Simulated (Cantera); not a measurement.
**Stirred combustor or abatement burner**

A perfectly stirred reactor is fed with 8.98 % C₂H₆, 17.4 % O₂, 73.4 % N₂, 0.180 % H₂, equivalence ratio 1.8, at 1.10 bar; it is adiabatic with a 450 K inlet, and is followed from long to short residence time, starting on the burning branch (τ in s: 0.075, 0.039, 0.02, 0.01, 0.0053, 0.0027, 0.0014, 0.00072, 0.00037, 0.00019, 9.8e-05, 5.1e-05).

Detailed kinetics in Cantera: GRI-Mech 3.0 (53 species, 325 reactions).

```tsv
τ (s)	T (K)	x C₂H₆	x O₂	x C₂H₄	x CH₂O	x CH₄
0.075	1807	1.86e-5	0.000643	0.000108	6.48e-6	0.00492
0.039	1805	3.12e-5	0.000998	0.000162	9.60e-6	0.00510
0.020	1800	5.28e-5	0.00155	0.000245	1.43e-5	0.00522
0.010	1790	9.18e-5	0.00244	0.000382	2.18e-5	0.00536
0.0053	1775	0.000157	0.00378	0.000592	3.29e-5	0.00560
0.0027	1747	0.000299	0.00632	0.00101	5.39e-5	0.00617
0.0014	1688	0.000699	0.0120	0.00210	0.000104	0.00758
0.00072	450	0.0898	0.174	<1e-12	<1e-12	<1e-12
0.00037	450	0.0898	0.174	<1e-12	<1e-12	<1e-12
0.00019	450	0.0898	0.174	<1e-12	<1e-12	<1e-12
9.8e-5	450	0.0898	0.174	<1e-12	<1e-12	<1e-12
5.1e-5	450	0.0898	0.174	<1e-12	<1e-12	<1e-12
```
x: mole fraction; the columns are a selection and need not sum to one.
